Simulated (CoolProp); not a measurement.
The fluid at 298.15 K and 0.375 MPa flows at 14 m/s in a round tube of 25 mm bore and 0.25 µm roughness, fully developed (64/Re and Nu = 3.66 if laminar; Colebrook and Gnielinski if turbulent). The same conditions are run with several fluids, on thermodynamics alone (safety and materials aside).

Values from CoolProp's reference Helmholtz-energy equation of state of each fluid (CF4 (R14): Platzer 1990; R407C: Lemmon 2003; CHF3 (R23): Penoncello 2003; R125: Lemmon 2005; C3F8 (R218): Lemmon 2006). The equations of Platzer and Polt are older, rougher fits. Blends and air are pseudo-pure fits.

Question: Rank CF4 (R14), R407C, CHF3 (R23), R125, C3F8 (R218) by Reynolds number, highest first.

Answer: C3F8 (R218) (892000), R125 (520000), R407C (397000), CF4 (R14) (272000), CHF3 (R23) (256000)

| fluid | Darcy friction factor | pressure drop (Pa/m) | heat-transfer coefficient (W/(m² K)) | mass flow (kg/h) |
|---|---|---|---|---|
| CF4 (R14) | 0.0148 | 785 | 270 | 334 |
| R407C | 0.0139 | 755 | 323 | 344 |
| CHF3 (R23) | 0.0150 | 641 | 234 | 270 |
| R125 | 0.0132 | 999 | 403 | 477 |
| C3F8 (R218) | 0.0121 | 1470 | 583 | 769 |

Transport values come from each fluid's own correlations; those of CF4 (R14), C3F8 (R218) are estimates that may be off by 10 % or more.
